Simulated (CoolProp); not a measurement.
A single-stage vapour-compression cycle with the fluid: evaporating at 309.15 K (dew point), condensing at 363.15 K (bubble point), superheat 0 K, subcooling 8 K, compressor efficiency 0.6, no pressure losses. The same conditions are run with several fluids, on thermodynamics alone (safety and materials aside).

Values from CoolProp's reference Helmholtz-energy equation of state of each fluid (carbonyl sulfide: Lemmon 2006; acetone: Lemmon 2006; the fluoroketone C6F12O (FK-5-1-12): McLinden 2015; isobutene: Lemmon 2005; R123: Younglove 1994; isohexane: Lemmon 2006).

```
fluid                                cooling COP  pressure ratio  discharge temperature (K)  refrigerating effect (kJ/kg)  volumetric capacity (kJ/m³)
-----------------------------------  -----------  --------------  -------------------------  ----------------------------  ---------------------------
carbonyl sulfide                            2.42               ?                          ?                           159                         7750
acetone                                     3.07            5.90                      406.8                           420                          475
the fluoroketone C6F12O (FK-5-1-12)            ?               ?                      363.2                          39.6                          321
isobutene                                   2.65            3.58                      372.7                           226                         2330
R123                                        2.85            4.62                      375.0                           118                          997
isohexane                                   2.80            5.48                      363.1                           229                          345
```

Question: What belongs in the gaps?

Answer: 
- carbonyl sulfide, pressure ratio: 2.92
- carbonyl sulfide, discharge temperature (K): 418.5
- the fluoroketone C6F12O (FK-5-1-12), cooling COP: 2.12
- the fluoroketone C6F12O (FK-5-1-12), pressure ratio: 5.52

The compression ends wet for: the fluoroketone C6F12O (FK-5-1-12); isohexane.
